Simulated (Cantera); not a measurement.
A Cantera script and what it prints.

```python
import numpy as np
import cantera as ct

gas_names = """
    H NH3 CL H2 N
""".split()
cond_names = """
    NH4CL(a) NH4CL(b)
""".split()


# ... load() reads the species with a 1 bar reference pressure and builds the phases ...
species = {s.name: s for s in load("nasa_gas.yaml", gas_names) + load("nasa_condensed.yaml", cond_names)}
# Each term lists the table entries of one substance; the one whose range holds T is used.
reactions = {
    'H(g) + NH3(g) + Cl(g) = NH4Cl':
        [(-1, ['H']), (-1, ['NH3']), (-1, ['CL']), (1, ['NH4CL(a)', 'NH4CL(b)'])],
    'NH4Cl = 2 H2(g) + Cl(g) + N(g)':
        [(-1, ['NH4CL(a)', 'NH4CL(b)']), (2, ['H2']), (1, ['CL']), (1, ['N'])],
}


def pick(names, T):
    return next(species[n] for n in names if species[n].thermo.min_temp <= T <= species[n].thermo.max_temp)


results = []
for label, terms in reactions.items():
    print(label)
    print("     T/K   dH/kJ  dS/(J/K)   dG/kJ   log10 K")
    for T in [423, 448, 473, 498, 523, 548]:
        used = [(nu, pick(names, T)) for nu, names in terms]
        dH = sum(nu * s.thermo.h(T) for nu, s in used) / 1e6
        dS = sum(nu * s.thermo.s(T) for nu, s in used) / 1e3
        dG = dH - T * dS / 1e3
        logK = -dG * 1e6 / (ct.gas_constant * T * np.log(10))
        results.append((label, T, dH, dS, dG, logK, [s.name for _, s in used]))
        print(f"{T:8g} {dH:8.1f} {dS:8.1f} {dG:8.1f} {logK:8.2f}")
```

Result:

```
H(g) + NH3(g) + Cl(g) = NH4Cl
     T/K   dH/kJ  dS/(J/K)   dG/kJ   log10 K
     423   -605.9   -372.2   -448.5    55.38
     448   -605.2   -370.7   -439.2    51.20
     473   -601.0   -361.4   -430.0    47.49
     498   -600.9   -361.2   -421.0    44.16
     523   -600.7   -360.9   -412.0    41.15
     548   -600.5   -360.5   -403.0    38.41
NH4Cl = 2 H2(g) + Cl(g) + N(g)
     T/K   dH/kJ  dS/(J/K)   dG/kJ   log10 K
     423    909.1    486.7    703.2   -86.84
     448    908.9    486.3    691.1   -80.58
     473    905.1    478.0    679.1   -74.99
     498    905.5    478.6    667.1   -69.97
     523    905.7    479.2    655.1   -65.43
     548    905.9    479.5    643.1   -61.30
```

Source: NASA polynomial tables (part measured, part estimated), evaluated in Cantera. Condensed species are held in their standard states even where they would react or evaporate.
